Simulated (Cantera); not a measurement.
An adiabatic, constant-volume homogeneous reactor starts with 2.52 % C₂H₄, 20.5 % O₂, 77.0 % N₂, equivalence ratio 0.37, at 1775 K and 1650 Torr.

Model: GRI-Mech 3.0 (53 species, 325 reactions), integrated in Cantera. GRI-Mech 3.0 was tuned for natural gas; its chemistry of ethylene as a main component is partial and can be far from experiment.

Task: Predict: time of steepest temperature rise; temperature at 6.00 s; equilibrium temperature; x(O₂) at 6.00 s; x(CO₂) at 6.00 s; x(HO₂) at 6.00 s.

Result: 
- time of steepest temperature rise = 8.50 µs
- temperature at 6.00 s = 2655 K
- equilibrium temperature = 2655 K
- x(O₂) at 6.00 s = 0.115 (gas-phase equilibrium 0.115)
- x(CO₂) at 6.00 s = 0.0443 (gas-phase equilibrium 0.0443)
- x(HO₂) at 6.00 s = 1.19e-5 (gas-phase equilibrium 1.19e-5)
